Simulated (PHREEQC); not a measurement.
PHREEQC input (ion-association model, wateq4f.dat):

```
SOLUTION 1
  temp 20
  units mol/kgw
  pH 7 charge
  F 0.48699
  Cs 0.00099
  Si 0.036
  N(-3) 0.072
  C(4) 0.014
  Na 0.028
END
```

Output:

```
Initial solution 1.

-----------------------------Solution composition------------------------------

	Elements           Molality       Moles

	C(4)              1.400e-02   1.400e-02
	Cs                9.900e-04   9.900e-04
	F                 4.870e-01   4.870e-01
	N(-3)             7.200e-02   7.200e-02
	Na                2.800e-02   2.800e-02
	Si                3.600e-02   3.600e-02

----------------------------Description of solution----------------------------

                                       pH  =   2.274      Charge balance
                                       pe  =   4.000
                        Activity of water  =   0.994
                 Ionic strength (mol/kgw)  =   1.433e-01
                       Mass of water (kg)  =   1.000e+00
                 Total alkalinity (eq/kg)  =  -3.860e-01
                       Total CO2 (mol/kg)  =   1.400e-02
                       Temperature (°C)  =  20.00
                  Electrical balance (eq)  =  -2.637e-16
 Percent error, 100*(Cat-|An|)/(Cat+|An|)  =  -0.00
                               Iterations  =  15
                                  Total H  = 1.115424e+02
                                  Total O  = 5.553422e+01

----------------------------Distribution of species----------------------------

                                               Log       Log       Log    mole V
   Species          Molality    Activity  Molality  Activity     Gamma  cm³/mol

   H+              6.547e-03   5.316e-03    -2.184    -2.274    -0.090      0.00
   OH-             1.726e-12   1.269e-12   -11.763   -11.896    -0.134     (0)
   H2O             5.551e+01   9.938e-01     1.744    -0.003     0.000     18.05
C(4)          1.400e-02
   CO2             1.400e-02   1.447e-02    -1.854    -1.840     0.014     (0)
   HCO3-           1.462e-06   1.123e-06    -5.835    -5.950    -0.115     (0)
   NaHCO3          1.296e-08   1.339e-08    -7.887    -7.873     0.014     (0)
   CO3-2           2.557e-14   8.893e-15   -13.592   -14.051    -0.459     (0)
   NaCO3-          3.540e-15   2.719e-15   -14.451   -14.566    -0.115     (0)
Cs            9.900e-04
   Cs+             9.900e-04   7.559e-04    -3.004    -3.122    -0.117     (0)
F             4.870e-01
   HF              1.244e-01   1.286e-01    -0.905    -0.891     0.014     (0)
   H2F2            4.984e-02   5.151e-02    -1.302    -1.288     0.014     (0)
   SiF6-2          3.600e-02   1.212e-02    -1.444    -1.916    -0.473     (0)
   F-              2.398e-02   1.763e-02    -1.620    -1.754    -0.134     (0)
   HF2-            1.135e-02   8.345e-03    -1.945    -2.079    -0.134     (0)
   NaF             2.083e-04   2.153e-04    -3.681    -3.667     0.014     (0)
H(0)          4.073e-16
   H2              2.036e-16   2.105e-16   -15.691   -15.677     0.014     (0)
N(-3)         7.200e-02
   NH4+            7.200e-02   5.498e-02    -1.143    -1.260    -0.117     (0)
   NH3             4.114e-09   4.114e-09    -8.386    -8.386     0.000     (0)
Na            2.800e-02
   Na+             2.779e-02   2.122e-02    -1.556    -1.673    -0.117     (0)
   NaF             2.083e-04   2.153e-04    -3.681    -3.667     0.014     (0)
   NaHCO3          1.296e-08   1.339e-08    -7.887    -7.873     0.014     (0)
   NaCO3-          3.540e-15   2.719e-15   -14.451   -14.566    -0.115     (0)
O(0)          0.000e+00
   O2              0.000e+00   0.000e+00   -62.687   -62.673     0.014     (0)
Si            3.600e-02
   SiF6-2          3.600e-02   1.212e-02    -1.444    -1.916    -0.473     (0)
   H4SiO4          1.971e-13   2.037e-13   -12.705   -12.691     0.014     (0)
   H3SiO4-         6.339e-21   4.721e-21   -20.198   -20.326    -0.128     (0)
   H2SiO4-2        1.242e-31   4.319e-32   -30.906   -31.365    -0.459     (0)

------------------------------Saturation indices-------------------------------

  Phase               SI** log IAP   log K(293 K,   1 atm)

  Chalcedony       -9.08    -12.69   -3.61  SiO2
  CO2(g)           -0.43     -1.84   -1.41  CO2
  Cristobalite     -9.03    -12.69   -3.66  SiO2
  H2(g)           -12.55    -15.68   -3.13  H2
  H2O(g)           -1.64     -0.00    1.64  H2O
  Nahcolite        -7.03     -7.62   -0.59  NaHCO3
  Natron          -15.92    -17.42   -1.51  Na2CO3:10H2O
  NH3(g)          -10.26     -8.39    1.87  NH3
  O2(g)           -59.82    -62.67   -2.85  O2
  Quartz           -8.63    -12.69   -4.06  SiO2
  Silicagel        -9.61    -12.69   -3.07  SiO2
  SiO2(a)          -9.93    -12.69   -2.75  SiO2
  Thermonatrite   -17.56    -17.40    0.16  Na2CO3:H2O
  Trona           -24.46    -25.03   -0.57  NaHCO3:Na2CO3:2H2O

**For a gas, SI = log10(fugacity). Fugacity = pressure * phi / 1 atm.
  For ideal gases, phi = 1.
```

Precipitation was switched off in this run. Carbamate, which ammonia and carbonate form, is missing from the database. wateq4f.dat counts part of the HF as a dimer, H2F2, which phreeqc.dat doesn't know; its constant is uncertain. SiF6-2 is the database's only silicon fluoride. Rows of some solids may be left out of the saturation table. The pe isn't typed and stays at its default of 4, so the indices of metals, sulfur and redox gases mean little.
